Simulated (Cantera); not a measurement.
Cantera run:

```python
import numpy as np
import cantera as ct

gas_names = """
    O2 N2
""".split()
cond_names = """
    B(b) BN(s) B2O3(L)
""".split()


def load(file, names, dense=False):
    # The tables refer to 1 bar. Condensed volumes are neglected.
    table = {s.name: s for s in ct.Species.list_from_file(file)}
    out = []
    for n in names:
        d = dict(table[n].input_data)
        d["thermo"] = dict(d["thermo"], **{"reference-pressure": 1e5})
        if dense:
            d["equation-of-state"] = {"model": "constant-volume", "density": "1e6 g/cm^3"}
        out.append(ct.Species.from_dict(d))
    return out


species = {s.name: s for s in load("nasa_gas.yaml", gas_names) + load("nasa_condensed.yaml", cond_names)}
T = 1750
g = {n: (s.thermo.h(T) - T * s.thermo.s(T)) / (ct.gas_constant * T * np.log(10)) for n, s in species.items()}
valid = cond_names  # the entries whose range holds T


def stable(la, lb):
    # potentials (over RT ln 10) of the two non-metals from log10 p(O2) and log10 p(N2) in bar
    mu = {}
    mu["O"] = (g["O2"] + la) / 2
    mu["N"] = (g["N2"] + lb) / 2
    cost = {}
    for n in valid:
        c = species[n].composition
        cost[n] = (g[n] - sum(c.get(e, 0) * m for e, m in mu.items())) / c["B"]
    return min(cost, key=cost.get)


results = []
for lb in [0, -1.6, -3.1, -4.7, -6.2, -7.8, -9.3, -10.9, -12.4, -14]:
    row = [stable(la, lb) for la in [-15, -14.3, -13.7, -13, -12.4, -11.7, -11.1, -10.4, -9.8, -9.1, -8.5, -7.8, -7.2, -6.5, -5.9, -5.2, -4.6, -3.9, -3.3, -2.6, -2, -1.3, -0.7, 0]]
    results.append(row)
    print(f"{lb:6.1f}  " + " ".join(f"{valid.index(n):x}" for n in row))
print("key: " + ", ".join(f"{i:x} {n}" for i, n in enumerate(valid)))
```

Result:

```
   0.0  1 1 1 2 2 2 2 2 2 2 2 2 2 2 2 2 2 2 2 2 2 2 2 2
  -1.6  1 2 2 2 2 2 2 2 2 2 2 2 2 2 2 2 2 2 2 2 2 2 2 2
  -3.1  2 2 2 2 2 2 2 2 2 2 2 2 2 2 2 2 2 2 2 2 2 2 2 2
  -4.7  2 2 2 2 2 2 2 2 2 2 2 2 2 2 2 2 2 2 2 2 2 2 2 2
  -6.2  2 2 2 2 2 2 2 2 2 2 2 2 2 2 2 2 2 2 2 2 2 2 2 2
  -7.8  2 2 2 2 2 2 2 2 2 2 2 2 2 2 2 2 2 2 2 2 2 2 2 2
  -9.3  2 2 2 2 2 2 2 2 2 2 2 2 2 2 2 2 2 2 2 2 2 2 2 2
 -10.9  2 2 2 2 2 2 2 2 2 2 2 2 2 2 2 2 2 2 2 2 2 2 2 2
 -12.4  2 2 2 2 2 2 2 2 2 2 2 2 2 2 2 2 2 2 2 2 2 2 2 2
 -14.0  2 2 2 2 2 2 2 2 2 2 2 2 2 2 2 2 2 2 2 2 2 2 2 2
key: 0 B(b), 1 BN(s), 2 B2O3(L)
```

Cantera with NASA thermochemical tables; ideal gases at 1 bar, condensed phases pure.
